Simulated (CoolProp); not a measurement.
R1234yf at 150.48 K and 2.31 MPa is throttled through a valve to 1.19 MPa with no heat exchange. Each further row changes one setting.

Computed with CoolProp (reference Helmholtz-energy equation of state, Lemmon 2022).

```
case                       temperature change (K)
-------------------------  ----------------------
as stated                                    +0.5
outlet pressure 0.357 MPa                    +0.9
outlet pressure 1.55 MPa                     +0.3
```
